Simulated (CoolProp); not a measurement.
A single-stage vapour-compression cycle with CF3OCH3 (HFE-143m): evaporating at 324.15 K (dew point), condensing at 353.15 K (bubble point), superheat 2 K, subcooling 8 K, compressor efficiency 0.75, no pressure losses. Each further row changes one setting.

Values from CoolProp's reference Helmholtz-energy equation of state, Akasaka 2012.

```json
[
 {"case": "as stated", "cooling COP": "6.95", "pressure ratio": "1.93", "discharge temperature (K)": "359.1", "refrigerating effect (kJ/kg)": "120", "volumetric capacity (kJ/m³)": "6710"},
 {"case": "evaporating temperature 329.15 K", "cooling COP": "8.76", "pressure ratio": "(withheld)", "discharge temperature (K)": "358.6", "refrigerating effect (kJ/kg)": "122", "volumetric capacity (kJ/m³)": "7810"},
 {"case": "condensing temperature 348.15 K", "cooling COP": "8.80", "pressure ratio": "1.73", "discharge temperature (K)": "353.4", "refrigerating effect (kJ/kg)": "129", "volumetric capacity (kJ/m³)": "7190"},
 {"case": "subcooling 13 K", "cooling COP": "7.46", "pressure ratio": "1.93", "discharge temperature (K)": "359.1", "refrigerating effect (kJ/kg)": "129", "volumetric capacity (kJ/m³)": "7200"},
 {"case": "superheat 12 K", "cooling COP": "(withheld)", "pressure ratio": "1.93", "discharge temperature (K)": "368.3", "refrigerating effect (kJ/kg)": "133", "volumetric capacity (kJ/m³)": "6900"},
 {"case": "compressor efficiency 0.65", "cooling COP": "(withheld)", "pressure ratio": "1.93", "discharge temperature (K)": "360.8", "refrigerating effect (kJ/kg)": "120", "volumetric capacity (kJ/m³)": "6710"}
]
```

Task: Complete the blanks.

Result: 
- evaporating temperature 329.15 K, pressure ratio: 1.71
- superheat 12 K, cooling COP: 7.06
- compressor efficiency 0.65, cooling COP: 6.02
